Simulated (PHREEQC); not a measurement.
Solution (20 °C): 1.8 mol/kgw KCl and 0.22 mol/kgw H3BO3. Closed to the air; pH follows from the charge balance.

All values are PHREEQC results (Pitzer model, pitzer.dat), not measurements.

Each row changes one thing in this solution. This is a speciation only: nothing precipitates in the calculation.

| case | pH | B3O3(OH)4- (mol/kgw) | B(OH)4- (mol/kgw) | SI of Boric_acid,s (B(OH)3) | SI of KB5O8:4H2O (KB5O8:4H2O) |
|---|---|---|---|---|---|
| as made | 4.54 | 2.03e-5 | 8.56e-6 | -0.70 | -3.72 |
| KCl replaced by KBr at the same molality | 4.63 | … | 6.12e-6 | … | -4.33 |
| H3BO3 from 0.22 to 0.198 mol/kgw | 4.59 | 1.67e-5 | 8.75e-6 | -0.75 | … |
| diluted 10-fold with water | 5.42 | 1.19e-7 | … | -1.64 | -8.45 |
| KCl from 1.8 to 1.62 mol/kgw | 4.54 | 2.09e-5 | 8.61e-6 | -0.70 | -3.73 |

Question: What belongs in the gaps?

Answer: 
- KCl replaced by KBr at the same molality, B3O3(OH)4- (mol/kgw): 1.47e-5
- KCl replaced by KBr at the same molality, SI of Boric_acid,s (B(OH)3): -0.85
- H3BO3 from 0.22 to 0.198 mol/kgw, SI of KB5O8:4H2O (KB5O8:4H2O): -3.89
- diluted 10-fold with water, B(OH)4- (mol/kgw): 4.73e-6

In brines, pH and single-ion activities rest on the MacInnes convention.
